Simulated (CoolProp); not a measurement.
A single-stage vapour-compression cycle with the fluid: evaporating at 305.15 K (dew point), condensing at 341.15 K (bubble point), superheat 8 K, subcooling 8 K, compressor efficiency 0.8, no pressure losses. The same conditions are run with several fluids, on thermodynamics alone (safety and materials aside).

Computed with CoolProp (reference Helmholtz-energy equation of state of each fluid (CF3OCH3 (HFE-143m): Akasaka 2012; R134a: Tillner-Roth 1994; R142b: Lemmon 2006; R124: de Vries 1995; sulfur dioxide: Gao 2016; acetone: Lemmon 2006)).

| fluid | cooling COP | pressure ratio | discharge temperature (K) | refrigerating effect (kJ/kg) | volumetric capacity (kJ/m³) |
|---|---|---|---|---|---|
| CF3OCH3 (HFE-143m) | ? | 2.44 | 352.4 | 137 | 4380 |
| R134a | ? | 2.48 | 355.6 | 137 | 5190 |
| R142b | 6.05 | ? | 353.7 | 166 | 2960 |
| R124 | 5.89 | 2.55 | 349.7 | 116 | 3230 |
| sulfur dioxide | 6.02 | ? | 399.3 | 315 | ? |
| acetone | 6.37 | 3.64 | 369.2 | 477 | 450 |

Q: Complete the blanks.

A: 
- CF3OCH3 (HFE-143m), cooling COP: 5.70
- R134a, cooling COP: 5.66
- R142b, pressure ratio: 2.54
- sulfur dioxide, pressure ratio: 2.74
- sulfur dioxide, volumetric capacity (kJ/m³): 4110
